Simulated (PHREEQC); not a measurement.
A solution holds 0.0015 mol/kgw NH4HS and 0.019 mol/kgw MnCl2, at 25 °C. Closed to the air; pH follows from the charge balance.

The numbers come from PHREEQC with the ion-association model, wateq4f.dat.

**Question.** Give the saturation index SI = log(IAP/K) of MnS(Green) (MnS), Pyrochroite (Mn(OH)2), before anything precipitates. Which could form?

**Answer.** MnS(Green) -0.82; Pyrochroite -1.26. All of them are undersaturated. (pH 8.01.)

A positive SI says that a solid can form, not how fast.
